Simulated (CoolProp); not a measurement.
The fluid at 292.05 K and 0.162 MPa (gas) is heated at constant pressure to 393.5 K. The same conditions are run with several fluids, on thermodynamics alone (safety and materials aside).

Model: reference Helmholtz-energy equation of state of each fluid (C3F8 (R218): Lemmon 2006; CHF3 (R23): Penoncello 2003; nitrogen: Span 2000; R1132(E): Akasaka 2024; CH2F2 (R32): Tillner-Roth 1997), in CoolProp.

Problem. Rank C3F8 (R218), CHF3 (R23), nitrogen, R1132(E), CH2F2 (R32) by heat (kJ/kg), highest first.

Solution. nitrogen (106), R1132(E) (104), CH2F2 (R32) (92.9), C3F8 (R218) (87.4), CHF3 (R23) (81.2)

```csv
fluid,final density (kg/m³)
C3F8 (R218),9.43
CHF3 (R23),3.48
nitrogen,1.39
R1132(E),3.19
CH2F2 (R32),2.59
```
